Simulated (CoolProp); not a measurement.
A single-stage vapour-compression cycle with the fluid: evaporating at 306.15 K (dew point), condensing at 355.15 K (bubble point), superheat 8 K, subcooling 2 K, compressor efficiency 0.8, no pressure losses. The same conditions are run with several fluids, on thermodynamics alone (safety and materials aside).

Model: reference Helmholtz-energy equation of state of each fluid (chloromethane (R40): Thol 2014; R236EA: Rui 2013; R1234ze(E): Thol 2016; R365MFC: Lemmon 2016; trans-2-butene: Lemmon 2005; R227EA: Lemmon 2016), in CoolProp.

```json
[
 {"fluid": "chloromethane (R40)", "cooling COP": "4.00", "pressure ratio": "3.17", "discharge temperature (K)": "408.6", "refrigerating effect (kJ/kg)": "291", "volumetric capacity (kJ/m³)": "4580"},
 {"fluid": "R236EA", "cooling COP": "3.66", "pressure ratio": "3.89", "discharge temperature (K)": "355.8", "refrigerating effect (kJ/kg)": "96.2", "volumetric capacity (kJ/m³)": "1640"},
 {"fluid": "R1234ze(E)", "cooling COP": "3.37", "pressure ratio": "3.32", "discharge temperature (K)": "365.1", "refrigerating effect (kJ/kg)": "96.7", "volumetric capacity (kJ/m³)": "3080"},
 {"fluid": "R365MFC", "cooling COP": "3.93", "pressure ratio": "4.78", "discharge temperature (K)": "355.2", "refrigerating effect (kJ/kg)": "132", "volumetric capacity (kJ/m³)": "601"},
 {"fluid": "trans-2-butene", "cooling COP": "3.98", "pressure ratio": "3.47", "discharge temperature (K)": "365.3", "refrigerating effect (kJ/kg)": "268", "volumetric capacity (kJ/m³)": "1870"},
 {"fluid": "R227EA", "cooling COP": "2.86", "pressure ratio": "3.36", "discharge temperature (K)": "356.6", "refrigerating effect (kJ/kg)": "52.3", "volumetric capacity (kJ/m³)": "2300"}
]
```

The compression ends wet for: R365MFC.
